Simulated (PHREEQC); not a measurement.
Alkaline etch or developer: speciation

A solution holds 56 mmol/kgw NH3, 21 mmol/kgw NaAlO2 and 12 mmol/kgw (CH3)4NCl, at 25 °C. Closed to the air; pH follows from the charge balance.

The numbers come from PHREEQC with the ion-association model, wateq4f.dat.

Task: Give the saturation index SI = log(IAP/K) of Boehmite (AlOOH), Gibbsite (Al(OH)3), Al(OH)3(a) (Al(OH)3), before anything precipitates. Which could form?

Result: Boehmite +1.34; Gibbsite +1.81; Al(OH)3(a) -0.88. Supersaturated: Boehmite, Gibbsite. (pH 10.99.)

(CH3)4N+ isn't in the database: it is added as a free cation with an ion size of 4 Å.
